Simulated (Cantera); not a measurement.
Feed: 1 mol Si, 3.2 mol Br2, 0.22 mol H2, at 14.0 mbar.

Equilibrium computed with Cantera from the NASA thermochemical tables; the gas is ideal and each condensed phase is pure. Candidate condensed phases: Br2, Si; 19 gas species. The tables' values for SiBr3 are old estimates; treat these amounts as uncertain. Rates play no part. All values below are at 977 °C.

Base state: SiBr4 0.362, Br 0.248, Br2 0.231, HBr 0.159, SiBr3 0.000103 (mole fractions); condensed: gas only.

**Question.** What changes in the equilibrium state with this change: H2 from 0.22 to 3.2 mol?

**Answer.** 
| species | before | after |
|---|---|---|
| HBr | 0.159 | 0.497 |
| H2 | 6.71e-7 | 0.323 |
| SiBr4 | 0.362 | 0.139 |
| Br | 0.248 | 0.00112 |
| Br2 | 0.231 | 4.68e-6 |
| SiBr2 | 1.54e-6 | 0.0292 |
| SiHBr3 | 3.29e-8 | 0.00194 |
| SiH2Br2 | <1e-9 | 1.30e-5 |
| SiBr3 | 0.000103 | 0.00877 |
